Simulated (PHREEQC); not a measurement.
Predominance of As at 25 °C: total As 2e-06 mol/kgw, F 0.00016, in an inert sodium salt; pH is set by adding NaOH or an inert acid, and the ionic strength runs from 0.010 to 0.15 mol/kgw over the map. No CO2 enters from the air. The second axis is pe, inside the stability field of water, with full redox equilibrium. The run lets Arsenolite, As_native precipitate or redissolve, and no other solid.  Each point names the form that holds most of the As.

The numbers come from PHREEQC with the ion-association model, wateq4f.dat.

At pe = 8, how does the predominant form change with pH (grid from 1 to 12, step 1)?

H3AsO3 (aq) at pH 1; H3AsO4 (aq) at pH 2; H2AsO4- at pH 3 to 7; HAsO4-2 at pH 8 to 11; AsO4-3 at pH 12.

At pe = 17, how does the predominant form change with pH (grid from 1 to 3, step 1)?

H3AsO4 (aq) at pH 1 to 2; H2AsO4- at pH 3.

Phases and species missing from the database can't appear, and slow reactions may keep a real system off this map.
